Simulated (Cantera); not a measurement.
Input: 1 mol c-C₄F₈, 1.4 mol F₂, 7.8 mol H₂, at 2973 K and 1.00 bar.

Equilibrium computed with Cantera from the NASA thermochemical tables; the gas is ideal and each condensed phase is pure. The feed counts by its element totals alone. Kinetics and transport are ignored.

| species | before | after |
|---|---|---|
| CF₂ | 2.24e-5 | 0.469 |
| F | 0.00180 | 0.260 |
| HF | 0.792 | 0.181 |
| CF₄ | <1e-9 | 0.0399 |
| CF₃ | 6.91e-9 | 0.0208 |
| H₂ | 0.142 | 3.54e-7 |
| H | 0.0547 | 8.64e-5 |
| CF | 0.000197 | 0.0285 |
| C₂H₂ (acetylene) | 0.00814 | 2.03e-8 |
| C₄H₂ | 0.000195 | <1e-9 |
| C₂F₄ | <1e-9 | 5.45e-5 |
| C₂H₂ (vinylidene) | 2.41e-5 | <1e-9 |
| C₂F₂ | 1.17e-8 | 0.000243 |
| F₂ | <1e-9 | 1.11e-5 |
| C(graphite), mol | 3.74 | 0.294 |
Gas species are given as mole fractions.

### Question
Which change was made?
A) temperature from 2973 K to 3275 K
B) temperature from 2973 K to 2373.15 K
C) F₂ from 1.4 to 0.033 mol
D) H₂ from 7.8 to 0.6 mol

### Answer
D, H₂ from 7.8 to 0.6 mol. The tables' values for C₂F₄ are old estimates; treat these amounts as uncertain. Gases not in the tables: C₂F₆ and larger saturated fluorocarbons
